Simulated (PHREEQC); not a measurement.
PHREEQC input (ion-association model, wateq4f.dat):

```
SOLUTION 1
  temp 25
  units mol/kgw
  pH 7 charge
  S(6) 0.15013
  Ni 0.00013
  Na 0.26
END
```

Output (species under 1e-10 mol/kgw left out):

```
Initial solution 1.

-----------------------------Solution composition------------------------------

	Elements           Molality       Moles

	Na                2.600e-01   2.600e-01
	Ni                1.300e-04   1.300e-04
	S(6)              1.501e-01   1.501e-01

----------------------------Description of solution----------------------------

                                       pH  =   2.048      Charge balance
                                       pe  =   4.000
                        Activity of water  =   0.993
                 Ionic strength (mol/kgw)  =   3.398e-01
                       Mass of water (kg)  =   1.000e+00
                 Total alkalinity (eq/kg)  =  -4.000e-02
                       Temperature (°C)  =  25.00
                  Electrical balance (eq)  =  -4.026e-10
 Percent error, 100*(Cat-|An|)/(Cat+|An|)  =  -0.00
                               Iterations  =   9
                                  Total H  = 1.110524e+02
                                  Total O  = 5.610674e+01

----------------------------Distribution of species----------------------------

                                               Log       Log       Log    mole V
   Species          Molality    Activity  Molality  Activity     Gamma  cm³/mol

   H+              1.150e-02   8.944e-03    -1.939    -2.048    -0.109      0.00
   H2O             5.551e+01   9.933e-01     1.744    -0.003     0.000     18.07
Na            2.600e-01
   Na+             2.333e-01   1.679e-01    -0.632    -0.775    -0.143     (0)
   NaSO4-          2.673e-02   1.909e-02    -1.573    -1.719    -0.146     (0)
Ni            1.300e-04
   NiSO4           6.994e-05   7.564e-05    -4.155    -4.121     0.034     (0)
   Ni+2            5.973e-05   1.710e-05    -4.224    -4.767    -0.543     (0)
   Ni(SO4)2-2      3.220e-07   9.216e-08    -6.492    -7.035    -0.543     (0)
S(6)          1.501e-01
   SO4-2           9.483e-02   2.269e-02    -1.023    -1.644    -0.621     (0)
   HSO4-           2.850e-02   1.973e-02    -1.545    -1.705    -0.160     (0)
   NaSO4-          2.673e-02   1.909e-02    -1.573    -1.719    -0.146     (0)
   NiSO4           6.994e-05   7.564e-05    -4.155    -4.121     0.034     (0)
   Ni(SO4)2-2      3.220e-07   9.216e-08    -6.492    -7.035    -0.543     (0)

------------------------------Saturation indices-------------------------------

  Phase               SI** log IAP   log K(298 K,   1 atm)

  Bunsenite       -13.12     -0.67   12.45  NiO
  H2(g)           -12.10    -15.25   -3.15  H2
  H2O(g)           -1.51     -0.00    1.51  H2O
  Mirabilite       -2.11     -3.22   -1.11  Na2SO4:10H2O
  Morenosite       -4.07     -6.43   -2.36  NiSO4:7H2O
  Ni(OH)2         -11.48     -0.68   10.80  Ni(OH)2
  Ni4(OH)6SO4     -40.44     -8.44   32.00  Ni4(OH)6SO4
  O2(g)           -59.00    -61.89   -2.89  O2
  Retgersite       -4.39     -6.43   -2.04  NiSO4:6H2O
  Thenardite       -3.02     -3.19   -0.18  Na2SO4

**For a gas, SI = log10(fugacity). Fugacity = pressure * phi / 1 atm.
  For ideal gases, phi = 1.
```

Precipitation was switched off in this run. Rows of some solids may be left out of the saturation table. The pe isn't typed and stays at its default of 4, so the indices of metals, sulfur and redox gases mean little.
